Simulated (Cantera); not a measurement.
Feed: 1 mol Pb, 0.33 mol NH3, 0.54 mol CO, at 0.0100 bar.

Method: chemical equilibrium by Gibbs-energy minimisation in Cantera with the NASA 1993 tables (ideal gas, pure condensed phases). Candidate condensed phases: C, C6H6, C7H8, C8H18, H2O, Pb, PbO, PbO2, Pb3O4; 139 gas species. Equilibrium is a limit: real reactors are often held back by kinetics, nucleation or transport.

At 1200 K, list the 4 most abundant gas species with their mole fractions, and the condensed phases.

CO 0.421, H2 0.386, N2 0.129, Pb 0.0643. Condensed: Pb(l).
